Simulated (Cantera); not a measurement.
Cantera with NASA thermochemical tables; ideal gases at 1 bar, condensed phases pure. Values are per mole of reaction as written; species without (g) are pure solids or liquids, kept so even where they would boil at 1 bar. TiC: taken at fixed stoichiometry.

Between 400 and 500 K, where is each reaction favourable under standard conditions?
- 4 TiCl4 + C → 4 TiCl3 + CCl4(g)
- TiC + 2 Cl2(g) → TiCl4 + C
- TiC + 3 TiCl4(g) → CCl4(g) + 4 TiCl2


- 4 TiCl4 + C → 4 TiCl3 + CCl4(g): ΔG° is 294 kJ at 400 K and 313 kJ at 500 K; it stays positive (K < 1). ΔH° is 212 kJ and ΔS° -203 J/K at 500 K.
- TiC + 2 Cl2(g) → TiCl4 + C: ΔG° is -536 kJ at 400 K and -517 kJ at 500 K; it stays negative (K > 1). ΔH° is -611 kJ and ΔS° -188 J/K at 500 K.
- TiC + 3 TiCl4(g) → CCl4(g) + 4 TiCl2: ΔG° is 487 kJ at 400 K and 528 kJ at 500 K; it stays positive (K < 1). ΔH° is 325 kJ and ΔS° -407 J/K at 500 K.
